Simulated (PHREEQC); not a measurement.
# Metal-bearing waste water: an equilibrium model

Consider water at 15 °C with 0.023 mol FeCl3 and 0.0043 mol NaCl per kg of water. Closed to the air; pH follows from the charge balance.

Model: ion-association model, phreeqc.dat, run in PHREEQC.

**Question.** Give the saturation index SI = log(IAP/K) of Hematite (Fe2O3), Halite (NaCl), Goethite (FeOOH), before anything precipitates. Which could form?

**Answer.** Hematite +10.81; Halite -5.33; Goethite +4.42. Supersaturated: Hematite, Goethite. (pH 2.19.)
